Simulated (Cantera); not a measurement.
An adiabatic, constant-pressure homogeneous reactor starts with C2H4 : O2 : N2 = 1 : 2.73 : 10.3 (molar parts), equivalence ratio 1.1, at 1498 K and 0.296 atm. Integrator tolerance rtol = 1e-08.

Model: GRI-Mech 3.0 (53 species, 325 reactions), integrated in Cantera. GRI-Mech 3.0 was tuned for natural gas; its chemistry of ethylene as a main component is partial and can be far from experiment.

Problem. What does this change do: 1.1 parts H2O added?

Solution. 
```tsv
quantity	before	after
time of steepest temperature rise	0.107 ms	100.0 µs
temperature at 1.00 s	2735 K	2666 K
equilibrium temperature	2735 K	2666 K
x(C2H4) at 1.00 s	<1e-12 (gas-phase equilibrium <1e-12)	<1e-12 (gas-phase equilibrium <1e-12)
x(O2) at 1.00 s	0.0204 (gas-phase equilibrium 0.0204)	0.0189 (gas-phase equilibrium 0.0189)
x(CH2CO) at 1.00 s	<1e-12 (gas-phase equilibrium <1e-12)	<1e-12 (gas-phase equilibrium <1e-12)
x(C2H2) at 1.00 s	<1e-12 (gas-phase equilibrium <1e-12)	<1e-12 (gas-phase equilibrium <1e-12)
x(CH2) at 1.00 s	<1e-12 (gas-phase equilibrium <1e-12)	<1e-12 (gas-phase equilibrium <1e-12)
x(NO) at 1.00 s	0.00971 (gas-phase equilibrium 0.00971)	0.00814 (gas-phase equilibrium 0.00814)
```

Problem. What does this change do: pressure from 0.296 atm to 19.7 atm?

Solution. 
```json
[
 {"quantity": "time of steepest temperature rise", "before": "0.107 ms", "after": "4.84 µs"},
 {"quantity": "temperature at 1.00 s", "before": "2735 K", "after": "3069 K"},
 {"quantity": "equilibrium temperature", "before": "2735 K", "after": "3069 K"},
 {"quantity": "x(C2H4) at 1.00 s", "before": "<1e-12 (gas-phase equilibrium <1e-12)", "after": "<1e-12 (gas-phase equilibrium <1e-12)"},
 {"quantity": "x(O2) at 1.00 s", "before": "0.0204 (gas-phase equilibrium 0.0204)", "after": "0.0110 (gas-phase equilibrium 0.0110)"},
 {"quantity": "x(CH2CO) at 1.00 s", "before": "<1e-12 (gas-phase equilibrium <1e-12)", "after": "<1e-12 (gas-phase equilibrium <1e-12)"},
 {"quantity": "x(C2H2) at 1.00 s", "before": "<1e-12 (gas-phase equilibrium <1e-12)", "after": "<1e-12 (gas-phase equilibrium <1e-12)"},
 {"quantity": "x(CH2) at 1.00 s", "before": "<1e-12 (gas-phase equilibrium <1e-12)", "after": "1.20e-12 (gas-phase equilibrium 1.29e-12)"},
 {"quantity": "x(NO) at 1.00 s", "before": "0.00971 (gas-phase equilibrium 0.00971)", "after": "0.0112 (gas-phase equilibrium 0.0112)"}
]
```
The pressure lies above the range GRI-Mech 3.0 was tuned for (to about 10 atm). Above 3000 K some thermodynamic fits are extrapolated.
